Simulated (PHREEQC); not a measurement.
PHREEQC input (ion-association model, phreeqc.dat):

```
SOLUTION 1
  temp 25
  units mmol/kgw
  pH 7 charge
  S(6) 13.046
  Zn 13
  Cl 2.61
  Cu(2) 1.1
  Na 0.092
END
```

Output (species under 1e-10 mol/kgw left out):

```
Initial solution 1.

-----------------------------Solution composition------------------------------

	Elements           Molality       Moles

	Cl                2.610e-03   2.610e-03
	Cu(2)             1.100e-03   1.100e-03
	Na                9.200e-05   9.200e-05
	S(6)              1.305e-02   1.305e-02
	Zn                1.300e-02   1.300e-02

----------------------------Description of solution----------------------------

                                       pH  =   3.597      Charge balance
                                       pe  =   4.000
    Specific Conductance (µS/cm,  25°C)  = 2071
                        Density (g/cm³)  =   0.99928
                               Volume (L)  =   1.00299
                        Activity of water  =   1.000
                 Ionic strength (mol/kgw)  =   3.692e-02
                       Mass of water (kg)  =   1.000e+00
                 Total alkalinity (eq/kg)  =  -4.100e-04
                       Temperature (°C)  =  25.00
                  Electrical balance (eq)  =   3.952e-12
 Percent error, 100*(Cat-|An|)/(Cat+|An|)  =   0.00
                               Iterations  =  10
                                  Total H  = 1.110128e+02
                                  Total O  = 5.555840e+01

----------------------------Distribution of species----------------------------

                                               Log       Log       Log    mole V
   Species          Molality    Activity  Molality  Activity     Gamma  cm³/mol

   H+              2.922e-04   2.531e-04    -3.534    -3.597    -0.062      0.00
   H2O             5.551e+01   9.996e-01     1.744    -0.000     0.000     18.07
Cl            2.610e-03
   Cl-             2.577e-03   2.148e-03    -2.589    -2.668    -0.079     18.22
   ZnCl+           3.012e-05   2.515e-05    -4.521    -4.599    -0.078    -13.92
   CuCl+           2.775e-06   2.317e-06    -5.557    -5.635    -0.078      0.80
   ZnCl2           5.609e-08   5.657e-08    -7.251    -7.247     0.004    102.03
   CuCl2           2.650e-09   2.673e-09    -8.577    -8.573     0.004     31.02
   ZnOHCl          1.212e-09   1.222e-09    -8.917    -8.913     0.004     (0)
   ZnCl3-          1.632e-10   1.363e-10    -9.787    -9.865    -0.078     16.85
Cu(2)         1.100e-03
   Cu+2            7.714e-04   4.008e-04    -3.113    -3.397    -0.284    -26.18
   CuSO4           3.258e-04   3.286e-04    -3.487    -3.483     0.004     13.09
   CuCl+           2.775e-06   2.317e-06    -5.557    -5.635    -0.078      0.80
   CuOH+           1.896e-08   1.583e-08    -7.722    -7.800    -0.078     (0)
   CuCl2           2.650e-09   2.673e-09    -8.577    -8.573     0.004     31.02
   Cu2(OH)2+2      2.220e-10   1.097e-10    -9.654    -9.960    -0.306     (0)
   Cu(OH)2         1.296e-10   1.307e-10    -9.888    -9.884     0.004     (0)
Na            9.200e-05
   Na+             9.019e-05   7.590e-05    -4.045    -4.120    -0.075     -1.25
   NaSO4-          1.807e-06   1.527e-06    -5.743    -5.816    -0.073     15.16
S(6)          1.305e-02
   SO4-2           8.000e-03   4.015e-03    -2.097    -2.396    -0.299     15.12
   ZnSO4           4.060e-03   4.094e-03    -2.392    -2.388     0.004     21.71
   CuSO4           3.258e-04   3.286e-04    -3.487    -3.483     0.004     13.09
   Zn(SO4)2-2      2.704e-04   1.336e-04    -3.568    -3.874    -0.306    -12.26
   HSO4-           1.178e-04   9.878e-05    -3.929    -4.005    -0.077     40.43
   NaSO4-          1.807e-06   1.527e-06    -5.743    -5.816    -0.073     15.16
Zn            1.300e-02
   Zn+2            8.640e-03   4.350e-03    -2.064    -2.361    -0.298    -24.92
   ZnSO4           4.060e-03   4.094e-03    -2.392    -2.388     0.004     21.71
   Zn(SO4)2-2      2.704e-04   1.336e-04    -3.568    -3.874    -0.306    -12.26
   ZnCl+           3.012e-05   2.515e-05    -4.521    -4.599    -0.078    -13.92
   ZnCl2           5.609e-08   5.657e-08    -7.251    -7.247     0.004    102.03
   ZnOH+           2.247e-08   1.884e-08    -7.648    -7.725    -0.077     (0)
   ZnOHCl          1.212e-09   1.222e-09    -8.917    -8.913     0.004     (0)
   ZnCl3-          1.632e-10   1.363e-10    -9.787    -9.865    -0.078     16.85

------------------------------Saturation indices-------------------------------

  Phase               SI** log IAP   log K(298 K,   1 atm)

  H2(g)           -15.24    -18.34   -3.10  H2
  H2O(g)           -1.50     -0.00    1.50  H2O
  Halite           -8.36     -6.79    1.57  NaCl
  O2(g)           -52.80    -55.69   -2.89  O2
  Zn(OH)2(e)       -6.67      4.83   11.50  Zn(OH)2

**For a gas, SI = log10(fugacity). Fugacity = pressure * phi / 1 atm.
  For ideal gases, phi = 1.
```

This is a speciation only: nothing precipitates in the calculation. Rows of some solids may be left out of the saturation table. The pe isn't typed and stays at its default of 4, so the indices of metals, sulfur and redox gases mean little.
